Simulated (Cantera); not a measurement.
Cantera run:

```python
import numpy as np
import cantera as ct

gas_names = """
    O2 F2
""".split()
cond_names = """
    Cu(cr) CuF2(s) CuO(s) Cu2O(s)
""".split()


def load(file, names, dense=False):
    # The tables refer to 1 bar. Condensed volumes are neglected.
    table = {s.name: s for s in ct.Species.list_from_file(file)}
    out = []
    for n in names:
        d = dict(table[n].input_data)
        d["thermo"] = dict(d["thermo"], **{"reference-pressure": 1e5})
        if dense:
            d["equation-of-state"] = {"model": "constant-volume", "density": "1e6 g/cm^3"}
        out.append(ct.Species.from_dict(d))
    return out


species = {s.name: s for s in load("nasa_gas.yaml", gas_names) + load("nasa_condensed.yaml", cond_names)}
T = 1075
g = {n: (s.thermo.h(T) - T * s.thermo.s(T)) / (ct.gas_constant * T * np.log(10)) for n, s in species.items()}
valid = cond_names  # the entries whose range holds T


def stable(la, lb):
    # potentials (over RT ln 10) of the two non-metals from log10 p(O2) and log10 p(F2) in bar
    mu = {}
    mu["O"] = (g["O2"] + la) / 2
    mu["F"] = (g["F2"] + lb) / 2
    cost = {}
    for n in valid:
        c = species[n].composition
        cost[n] = (g[n] - sum(c.get(e, 0) * m for e, m in mu.items())) / c["Cu"]
    return min(cost, key=cost.get)


results = []
for lb in [0, -3.7, -7.3, -11, -14.7, -18.3, -22, -25.7, -29.3, -33]:
    row = [stable(la, lb) for la in [-23, -22, -21, -20, -19, -18, -17, -16, -15, -14, -13, -12, -11, -10, -9, -8, -7, -6, -5, -4, -3, -2, -1, 0]]
    results.append(row)
    print(f"{lb:6.1f}  " + " ".join(f"{valid.index(n):x}" for n in row))
print("key: " + ", ".join(f"{i:x} {n}" for i, n in enumerate(valid)))
```

It prints:

```
   0.0  1 1 1 1 1 1 1 1 1 1 1 1 1 1 1 1 1 1 1 1 1 1 1 1
  -3.7  1 1 1 1 1 1 1 1 1 1 1 1 1 1 1 1 1 1 1 1 1 1 1 1
  -7.3  1 1 1 1 1 1 1 1 1 1 1 1 1 1 1 1 1 1 1 1 1 1 1 1
 -11.0  1 1 1 1 1 1 1 1 1 1 1 1 1 1 1 1 1 1 1 1 1 1 1 1
 -14.7  1 1 1 1 1 1 1 1 1 1 1 1 1 1 1 1 1 1 1 1 1 1 1 1
 -18.3  1 1 1 1 1 1 1 1 1 1 1 1 1 1 1 3 3 3 3 3 3 2 2 2
 -22.0  0 0 0 0 0 0 0 0 0 0 0 0 0 0 0 3 3 3 3 3 3 2 2 2
 -25.7  0 0 0 0 0 0 0 0 0 0 0 0 0 0 0 3 3 3 3 3 3 2 2 2
 -29.3  0 0 0 0 0 0 0 0 0 0 0 0 0 0 0 3 3 3 3 3 3 2 2 2
 -33.0  0 0 0 0 0 0 0 0 0 0 0 0 0 0 0 3 3 3 3 3 3 2 2 2
key: 0 Cu(cr), 1 CuF2(s), 2 CuO(s), 3 Cu2O(s)
```

Source: NASA polynomial tables (part measured, part estimated), evaluated in Cantera.
